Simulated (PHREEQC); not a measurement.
A solution holds 2.8 mol K2CO3, 0.046 mol Na2SO4 and 0.15 mol KBr per kg of water, at 25 °C. Closed to the air; pH follows from the charge balance.

Equilibrium calculation in PHREEQC: Pitzer model, pitzer.dat.

Task: Give the saturation index SI = log(IAP/K) of Natron (Na2CO3:10H2O), Arcanite (K2SO4), Nahcolite (NaHCO3), before anything precipitates. Which could form?

Result: Natron -3.44; Arcanite -0.00; Nahcolite -3.67. All of them are undersaturated. (pH 12.51.)

In brines, pH and single-ion activities rest on the MacInnes convention.
